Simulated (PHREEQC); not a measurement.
# Phosphoric acid bath: speciation

Dissolve 2 mmol/kgw KH2PO4, 0.17 mmol/kgw HF and 0.0056 mmol/kgw H4SiO4 at 25 °C. Closed to the air; pH follows from the charge balance.

Computed with PHREEQC (ion-association model, phreeqc.dat).

Problem. Give the saturation index SI = log(IAP/K) of SiO2(a) (SiO2), Quartz (SiO2), Chalcedony (SiO2), before anything precipitates. Which could form?

Solution. SiO2(a) -2.54; Quartz -1.27; Chalcedony -1.70. All of them are undersaturated. (pH 3.95.)

SiF6-2 is the database's only silicon fluoride.
